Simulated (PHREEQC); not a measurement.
A made-up water analysis in mg/kgw, 25 °C, pH 2.41, pe 8.1: Na 3060; K 86.9; Ca 229; Mg 30; Cl 467; S(6) as SO4 7100; Cu(2) 3.13; Ba 2.75; Fe(3) 124.

Cl is adjusted to close the charge balance.
Valence states are taken as typed.

Computed with PHREEQC (ion-association model, wateq4f.dat).

Task: The ionic strength comes out as 0.194 mol/kgw. What activity coefficients do Ba+2, FeCl+2, Fe(OH)2+, H+, HSO4- get?

Result: Ba+2 0.30, FeCl+2 0.30, Fe(OH)2+ 0.75, H+ 0.80, HSO4- 0.73.

This is a speciation only: nothing precipitates in the calculation. Examples of supersaturated solids here: Barite, Jarosite-K. Others may be too. Species that the database lacks are ignored.
